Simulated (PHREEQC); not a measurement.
Predominance of Ca at 25 °C: total Ca 4e-05 mol/kgw, in an inert sodium salt; pH is set by adding NaOH or an inert acid, and the ionic strength runs from 0.0012 to 0.62 mol/kgw over the map. No CO2 enters from the air. The second axis is log10 of total P in mol/kgw; Ca is present as Ca, under 0.21 atm of O2. The run lets Portlandite, Hydroxyapatite precipitate or redissolve, and no other solid.  Each point names the form that holds most of the Ca.

The numbers come from PHREEQC with the ion-association model, wateq4f.dat.

```
log total P | pH from 4 to 13 in steps of 0.75
  -1.2 | a  a  a  a  c  b  b  b  b  b  b  b  b
 -1.62 | a  a  a  a  c  b  b  b  b  b  b  b  b
 -2.03 | a  a  a  a  a  b  b  b  b  b  b  b  b
 -2.45 | a  a  a  a  a  b  b  b  b  b  b  b  b
 -2.87 | a  a  a  a  a  b  b  b  b  b  b  b  b
 -3.28 | a  a  a  a  a  a  b  b  b  b  b  b  b
  -3.7 | a  a  a  a  a  a  b  b  b  b  b  b  b
 -4.12 | a  a  a  a  a  a  b  b  b  b  b  b  b
 -4.53 | a  a  a  a  a  a  a  b  b  b  b  b  b
 -4.95 | a  a  a  a  a  a  a  a  a  a  a  b  b
 -5.37 | a  a  a  a  a  a  a  a  a  a  a  a  a
 -5.78 | a  a  a  a  a  a  a  a  a  a  a  a  a
  -6.2 | a  a  a  a  a  a  a  a  a  a  a  a  a
```

Key: a = Ca+2, b = Hydroxyapatite (solid), c = CaHPO4 (aq).

Phases and species missing from the database can't appear, and slow reactions may keep a real system off this map. H3PO4, which wateq4f.dat lacks, is added to it with the constant of phreeqc.dat.
